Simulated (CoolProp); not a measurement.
A simple Rankine cycle with R1234yf: condensing at 290.15 K, boiler at 2.7 MPa, turbine inlet 358.6 K, turbine efficiency 0.9, pump efficiency 0.7, no recuperator. Each further row changes one setting.

Values from CoolProp's reference Helmholtz-energy equation of state, Lemmon 2022.

```tsv
case	thermal efficiency (%)	net work (kJ/kg)	heat in (kJ/kg)	turbine exit temperature (K)	volume ratio over the turbine
as stated	12.2	21.8	178	294.9	6.54
turbine inlet 378.6 K	12.7	___	211	323.2	5.64
condensing temperature 282.15 K	___	25.7	189	288.1	8.38
boiler pressure 1.89 MPa	___	21.0	200	317.7	3.77
turbine efficiency 0.8	___	19.0	178	297.6	___
```

**Question.** Some entries are withheld; supply them.

**Answer.** 
- turbine inlet 378.6 K, net work (kJ/kg): 26.8
- condensing temperature 282.15 K, thermal efficiency (%): 13.6
- boiler pressure 1.89 MPa, thermal efficiency (%): 10.5
- turbine efficiency 0.8, thermal efficiency (%): 10.7
- turbine efficiency 0.8, volume ratio over the turbine: 6.64
